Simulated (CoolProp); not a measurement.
A single-stage vapour-compression cycle with R1234yf: evaporating at 269.15 K (dew point), condensing at 299.15 K (bubble point), superheat 8 K, subcooling 8 K, compressor efficiency 0.6, no pressure losses. Each further row changes one setting.

The numbers come from the reference Helmholtz-energy equation of state, Lemmon 2022 in CoolProp.

```json
[
 {"case": "as stated", "cooling COP": "[?]", "pressure ratio": "2.55", "discharge temperature (K)": "316.1", "refrigerating effect (kJ/kg)": "144", "volumetric capacity (kJ/m³)": "2140"},
 {"case": "evaporating temperature 274.15 K", "cooling COP": "6.17", "pressure ratio": "2.15", "discharge temperature (K)": "314.3", "refrigerating effect (kJ/kg)": "[?]", "volumetric capacity (kJ/m³)": "2580"},
 {"case": "condensing temperature 294.15 K", "cooling COP": "6.09", "pressure ratio": "[?]", "discharge temperature (K)": "310.1", "refrigerating effect (kJ/kg)": "151", "volumetric capacity (kJ/m³)": "2240"},
 {"case": "subcooling 13 K", "cooling COP": "[?]", "pressure ratio": "2.55", "discharge temperature (K)": "316.1", "refrigerating effect (kJ/kg)": "151", "volumetric capacity (kJ/m³)": "2240"},
 {"case": "superheat 18 K", "cooling COP": "5.00", "pressure ratio": "2.55", "discharge temperature (K)": "[?]", "refrigerating effect (kJ/kg)": "153", "volumetric capacity (kJ/m³)": "2170"},
 {"case": "compressor efficiency 0.5", "cooling COP": "4.11", "pressure ratio": "2.55", "discharge temperature (K)": "[?]", "refrigerating effect (kJ/kg)": "144", "volumetric capacity (kJ/m³)": "2140"}
]
```

Complete the blanks.


- as stated, cooling COP: 4.94
- evaporating temperature 274.15 K, refrigerating effect (kJ/kg): 148
- condensing temperature 294.15 K, pressure ratio: 2.21
- subcooling 13 K, cooling COP: 5.17
- superheat 18 K, discharge temperature (K): 326.4
- compressor efficiency 0.5, discharge temperature (K): 321.7
